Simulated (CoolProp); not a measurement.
A single-stage vapour-compression cycle with the fluid: evaporating at 323.15 K (dew point), condensing at 360.15 K (bubble point), superheat 0 K, subcooling 0 K, compressor efficiency 0.65, no pressure losses. The same conditions are run with several fluids, on thermodynamics alone (safety and materials aside).

The numbers come from the reference Helmholtz-energy equation of state of each fluid (sulfur dioxide: Gao 2016; n-butane: Bücker 2006; R1234ze(Z): Akasaka 2019; R236EA: Rui 2013; R1336mzz(Z): McLinden 2020; isohexane: Lemmon 2006) in CoolProp.

Problem. Rank sulfur dioxide, n-butane, R1234ze(Z), R236EA, R1336mzz(Z), isohexane by cooling COP, highest first.

Solution. sulfur dioxide (4.80), isohexane (4.70), R1234ze(Z) (4.57), R1336mzz(Z) (4.50), n-butane (4.42), R236EA (4.20)

| fluid | pressure ratio | discharge temperature (K) | refrigerating effect (kJ/kg) | volumetric capacity (kJ/m³) |
|---|---|---|---|---|
| sulfur dioxide | 2.50 | 415.3 | 273 | 6190 |
| n-butane | 2.37 | 361.4 | 232 | 2840 |
| R1234ze(Z) | 2.59 | 367.1 | 137 | 2590 |
| R236EA | 2.59 | 360.1 | 90.9 | 2680 |
| R1336mzz(Z) | 2.88 | 360.2 | 108 | 1280 |
| isohexane | 3.06 | 360.2 | 239 | 578 |

The compression ends wet for: R236EA; R1336mzz(Z); isohexane.
